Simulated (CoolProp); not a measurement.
Saturation properties of CF3OCH3 (HFE-143m) (Tc = 377.9 K, pc = 36.45 bar, ω = 0.289).

Computed with CoolProp (reference Helmholtz-energy equation of state, Akasaka 2012).

```
T (K)  p (bar)  liquid density (kg/m³)  enthalpy of vaporisation (kJ/kg)  liquid cp (kJ/(kg K))
-----  -------  ----------------------  --------------------------------  ---------------------
277.5    2.987                    1157                             194.7                  1.407
280.7    3.329                    1147                             192.3                  1.416
284      3.712                    1137                             189.7                  1.426
287.2    4.114                    1127                             187.1                  1.436
290.5    4.562                    1117                             184.4                  1.447
293.7    5.031                    1107                             181.7                  1.458
297      5.552                    1096                             178.9                  1.470
300.3    6.113                    1085                             176.0                  1.483
303.5    6.696                    1074                             173.1                  1.496
306.8    7.340                    1062                             170.0                  1.511
310      8.008                    1051                             167.0                  1.526
313.3    8.743                    1039                             163.7                  1.543
316.5    9.503                    1027                             160.4                  1.561
319.8    10.34                    1014                             157.0                  1.581
323      11.20                    1001                             153.5                  1.603
```

It boils at 249.6 K under 1 atm.
